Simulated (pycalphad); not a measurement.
Source of the numbers: pycalphad with the COST 507 light-alloy database (1999); pressure 1 atm. The database dates from 1999; later assessments differ in places, in temperatures and in the compounds included. Not assessed as a whole: an extrapolation from subsystems, which can miss ternary compounds. Amounts are mole fractions of atoms. Kinetics are ignored, which matters at the lower temperatures.

Problem. Give the equilibrium state of Ti-6.9Si-15.02Mn (at.%) at 1052 °C.

Solution. bcc, fraction 0.889, with 3.2 Si, 16.9 Mn at.%; SI3TI5, fraction 0.111, with 36.7 Si, no Mn at.%.

Problem. Give the equilibrium state of Ti-6.9Si-15.02Mn (at.%) at 302 °C.

Solution. 
```
T = 575.00 K, P = 101325 Pa, N = 1 mol of atoms
G = -35726 J/mol, H = -7997 J/mol, S = 48.22 J/(mol K)  (SER reference)
chemical potentials (J/mol): Ti -20344, Si -211116, Mn -35114
phase             fraction      x(Ti)      x(Si)      x(Mn)
HCP_A3              0.4286     0.9969     0.0027   0.000358
ALPHA_TIMN          0.3001     0.5000       none     0.5000
SITI3               0.2713     0.7500     0.2500       none
```

Database names, with the compositions (at.%) that they take in these runs: SI3TI5: Ti 63 Si 36; SITI3: Ti 75 Si 25; ALPHA_TIMN: Ti 50 Mn 50. HCP_A3 is hcp. An entry "none" or "no" means that the model of the phase leaves that element out.
